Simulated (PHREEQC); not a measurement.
Predominance of Cd at 25 °C: total Cd 8e-05 mol/kgw, in an inert sodium salt; pH is set by adding NaOH or an inert acid, and the ionic strength runs from 0.0014 to 0.53 mol/kgw over the map. No CO2 enters from the air. The second axis is log10 of total C(4) in mol/kgw; Cd is present as Cd, under 0.21 atm of O2. Only these solids could form: Cd(OH)2, Otavite.  Each point names the form that holds most of the Cd.

All values are PHREEQC results (ion-association model, wateq4f.dat), not measurements.

Question: At log total C(4) = -2.25, how does the predominant form change with pH (grid from 4 to 13, step 0.75)?

Answer: Cd+2 at pH 4 to 5.5; Otavite (solid) at pH 6.25 to 11.5; Cd(OH)2 (solid) at pH 12.25 to 13.

Question: At log total C(4) = -3.5, how does the predominant form change with pH (grid from 4 to 13, step 0.75)?

Answer: Cd+2 at pH 4 to 6.25; Otavite (solid) at pH 7 to 10.75; Cd(OH)2 (solid) at pH 11.5 to 13.

Phases and species missing from the database can't appear, and slow reactions may keep a real system off this map.
